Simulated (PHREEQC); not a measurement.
PHREEQC input (ion-association model, phreeqc.dat):

```
SOLUTION 1
  temp 10
  units mol/kgw
  pH 7 charge
  C(4) 0.0012
  K 0.50133
  P 0.25
  Cl 0.00013
END
```

Output:

```
Initial solution 1.

-----------------------------Solution composition------------------------------

	Elements           Molality       Moles

	C(4)              1.200e-03   1.200e-03
	Cl                1.300e-04   1.300e-04
	K                 5.013e-01   5.013e-01
	P                 2.500e-01   2.500e-01

----------------------------Description of solution----------------------------

                                       pH  =   9.030      Charge balance
                                       pe  =   4.000
    Specific Conductance (µS/cm,  10°C)  = 23074
                        Density (g/cm³)  =   1.03532
                               Volume (L)  =   1.00807
                        Activity of water  =   0.988
                 Ionic strength (mol/kgw)  =   6.811e-01
                       Mass of water (kg)  =   1.000e+00
                 Total alkalinity (eq/kg)  =   2.512e-01
                       Total CO2 (mol/kg)  =   1.200e-03
                       Temperature (°C)  =  10.00
                  Electrical balance (eq)  =   4.028e-14
 Percent error, 100*(Cat-|An|)/(Cat+|An|)  =   0.00
                               Iterations  =   9
                                  Total H  = 1.112636e+02
                                  Total O  = 5.650982e+01

----------------------------Distribution of species----------------------------

                                               Log       Log       Log    mole V
   Species          Molality    Activity  Molality  Activity     Gamma  cm³/mol

   OH-             5.066e-06   3.113e-06    -5.295    -5.507    -0.212     -3.62
   H+              1.231e-09   9.336e-10    -8.910    -9.030    -0.120      0.00
   H2O             5.551e+01   9.878e-01     1.744    -0.005     0.000     18.02
C(4)          1.200e-03
   HCO3-           1.079e-03   7.336e-04    -2.967    -3.135    -0.167     25.72
   CO3-2           1.195e-04   2.555e-05    -3.923    -4.593    -0.670     -3.80
   CO2             1.723e-06   2.015e-06    -5.764    -5.696     0.068     33.66
   (CO2)2          3.712e-14   4.342e-14   -13.430   -13.362     0.068     67.32
Cl            1.300e-04
   Cl-             1.300e-04   8.274e-05    -3.886    -4.082    -0.196     18.04
H(0)          1.235e-29
   H2              6.173e-30   7.221e-30   -29.210   -29.141     0.068     28.63
K             5.013e-01
   K+              4.658e-01   2.930e-01    -0.332    -0.533    -0.201      9.08
   KHPO4-          3.557e-02   2.419e-02    -1.449    -1.616    -0.167     40.66
O(0)          1.066e-39
   O2              5.330e-40   6.235e-40   -39.273   -39.205     0.068     28.95
P             2.500e-01
   HPO4-2          2.125e-01   4.234e-02    -0.673    -1.373    -0.701      9.62
   KHPO4-          3.557e-02   2.419e-02    -1.449    -1.616    -0.167     40.66
   H2PO4-          1.023e-03   6.956e-04    -2.990    -3.158    -0.167     34.78
   PO4-3           9.000e-04   1.491e-05    -3.046    -4.826    -1.781    -16.73
   H3PO4           6.770e-11   7.920e-11   -10.169   -10.101     0.068     46.38

------------------------------Saturation indices-------------------------------

  Phase               SI** log IAP   log K(283 K,   1 atm)

  CO2(g)           -4.43     -5.70   -1.27  CO2
  H2(g)           -26.09    -29.14   -3.05  H2
  H2O(g)           -1.92     -0.01    1.91  H2O
  O2(g)           -36.44    -39.21   -2.77  O2
  Sylvite          -5.44     -4.62    0.82  KCl

**For a gas, SI = log10(fugacity). Fugacity = pressure * phi / 1 atm.
  For ideal gases, phi = 1.
```

No solid was allowed to form. Complexes and solids missing from the database can't appear. At this temperature some constants are extrapolated from 25 °C, and those without enthalpy data are left unchanged. Rows of some solids may be left out of the saturation table. The pe isn't typed and stays at its default of 4, so the indices of metals, sulfur and redox gases mean little. The printed conductance leaves out ions that have no diffusion coefficient in the database. Solids whose constants lack an enthalpy keep their 25 °C log K in the table.
